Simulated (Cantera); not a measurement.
What does this Cantera script print?

```python
import numpy as np
import cantera as ct

gas_names = """
    N2 HCL LiCL
""".split()
cond_names = """
    Li(cr) Li(L) NH4CL(a) NH4CL(b)
""".split()


# ... load() reads the species with a 1 bar reference pressure and builds the phases ...
species = {s.name: s for s in load("nasa_gas.yaml", gas_names) + load("nasa_condensed.yaml", cond_names)}
# Each term lists the table entries of one substance; the one whose range holds T is used.
reactions = {
    '6 Li + N2(g) + 8 HCl(g) = 6 LiCl(g) + 2 NH4Cl':
        [(-6, ['Li(cr)', 'Li(L)']), (-1, ['N2']), (-8, ['HCL']), (6, ['LiCL']), (2, ['NH4CL(a)', 'NH4CL(b)'])],
}


def pick(names, T):
    return next(species[n] for n in names if species[n].thermo.min_temp <= T <= species[n].thermo.max_temp)


results = []
for label, terms in reactions.items():
    print(label)
    print("     T/K   dH/kJ  dS/(J/K)   dG/kJ   log10 K")
    for T in [448, 498, 548, 598, 648, 698, 748]:
        used = [(nu, pick(names, T)) for nu, names in terms]
        dH = sum(nu * s.thermo.h(T) for nu, s in used) / 1e6
        dS = sum(nu * s.thermo.s(T) for nu, s in used) / 1e3
        dG = dH - T * dS / 1e3
        logK = -dG * 1e6 / (ct.gas_constant * T * np.log(10))
        results.append((label, T, dH, dS, dG, logK, [s.name for _, s in used]))
        print(f"{T:8g} {dH:8.1f} {dS:8.1f} {dG:8.1f} {logK:8.2f}")
```

Result:

```
6 Li + N2(g) + 8 HCl(g) = 6 LiCl(g) + 2 NH4Cl
     T/K   dH/kJ  dS/(J/K)   dG/kJ   log10 K
     448  -1067.9   -402.7   -887.5   103.48
     498  -1080.3   -429.9   -866.2    90.86
     548  -1082.5   -434.0   -844.6    80.51
     598  -1083.9   -436.6   -822.9    71.87
     648  -1084.8   -438.0   -801.0    64.57
     698  -1085.1   -438.4   -779.1    58.30
     748  -1084.8   -438.1   -757.2    52.87
```

Standard-state values (1 bar) from the NASA 1993 polynomials, evaluated with Cantera. Condensed species are held in their standard states even where they would react or evaporate.
